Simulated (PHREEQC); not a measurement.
PHREEQC input (ion-association model, wateq4f.dat):

```
SOLUTION 1
  temp 87
  units mol/kgw
  pH 7 charge
  Cl 0.0024
  S(6) 0.01114
  Li 0.00028
  Ni 0.011
END
```

Output (species under 1e-10 mol/kgw left out):

```
Initial solution 1.

-----------------------------Solution composition------------------------------

	Elements           Molality       Moles

	Cl                2.400e-03   2.400e-03
	Li                2.800e-04   2.800e-04
	Ni                1.100e-02   1.100e-02
	S(6)              1.114e-02   1.114e-02

----------------------------Description of solution----------------------------

                                       pH  =   3.092      Charge balance
                                       pe  =   4.000
                        Activity of water  =   1.000
                 Ionic strength (mol/kgw)  =   3.046e-02
                       Mass of water (kg)  =   1.000e+00
                 Total alkalinity (eq/kg)  =  -2.400e-03
                       Temperature (°C)  =  87.00
                  Electrical balance (eq)  =   3.941e-14
 Percent error, 100*(Cat-|An|)/(Cat+|An|)  =   0.00
                               Iterations  =   7
                                  Total H  = 1.110148e+02
                                  Total O  = 5.555078e+01

----------------------------Distribution of species----------------------------

                                               Log       Log       Log    mole V
   Species          Molality    Activity  Molality  Activity     Gamma  cm³/mol

   H+              9.424e-04   8.093e-04    -3.026    -3.092    -0.066      0.00
   OH-             4.928e-10   4.061e-10    -9.307    -9.391    -0.084     (0)
   H2O             5.551e+01   9.996e-01     1.744    -0.000     0.000     18.63
Cl            2.400e-03
   Cl-             2.378e-03   1.962e-03    -2.624    -2.707    -0.084     (0)
   NiCl+           2.149e-05   1.784e-05    -4.668    -4.749    -0.081     (0)
   NiCl2           1.262e-07   1.271e-07    -6.899    -6.896     0.003     (0)
Li            2.800e-04
   Li+             2.763e-04   2.326e-04    -3.559    -3.633    -0.075     (0)
   LiSO4-          3.734e-06   3.118e-06    -5.428    -5.506    -0.078     (0)
Ni            1.100e-02
   Ni+2            7.631e-03   3.618e-03    -2.117    -2.441    -0.324     (0)
   NiSO4           3.347e-03   3.371e-03    -2.475    -2.472     0.003     (0)
   NiCl+           2.149e-05   1.784e-05    -4.668    -4.749    -0.081     (0)
   Ni(SO4)2-2      7.539e-07   3.575e-07    -6.123    -6.447    -0.324     (0)
   NiCl2           1.262e-07   1.271e-07    -6.899    -6.896     0.003     (0)
   NiOH+           2.744e-08   2.277e-08    -7.562    -7.643    -0.081     (0)
S(6)          1.114e-02
   SO4-2           6.330e-03   3.072e-03    -2.199    -2.513    -0.314     (0)
   NiSO4           3.347e-03   3.371e-03    -2.475    -2.472     0.003     (0)
   HSO4-           1.458e-03   1.212e-03    -2.836    -2.916    -0.080     (0)
   LiSO4-          3.734e-06   3.118e-06    -5.428    -5.506    -0.078     (0)
   Ni(SO4)2-2      7.539e-07   3.575e-07    -6.123    -6.447    -0.324     (0)

------------------------------Saturation indices-------------------------------

  Phase               SI** log IAP   log K(360 K,   1 atm)

  Bunsenite        -5.69      3.74    9.43  NiO
  H2(g)           -14.18    -17.56   -3.37  H2
  H2O(g)           -0.18     -0.00    0.18  H2O
  Morenosite       -2.97     -4.96   -1.99  NiSO4:7H2O
  Ni(OH)2         -10.90      3.74   14.64  Ni(OH)2
  Ni4(OH)6SO4     -25.73      6.27   32.00  Ni4(OH)6SO4
  O2(g)           -37.59    -40.70   -3.11  O2
  Retgersite       -3.05     -4.96   -1.90  NiSO4:6H2O

**For a gas, SI = log10(fugacity). Fugacity = pressure * phi / 1 atm.
  For ideal gases, phi = 1.
```

No solid was allowed to form. Species that the database lacks are ignored. Away from 25 °C the constants follow the database's enthalpies or fits; those with neither stay at their 25 °C values. Rows of some solids may be left out of the saturation table. The pe isn't typed and stays at its default of 4, so the indices of metals, sulfur and redox gases mean little. Solids whose constants lack an enthalpy keep their 25 °C log K in the table.
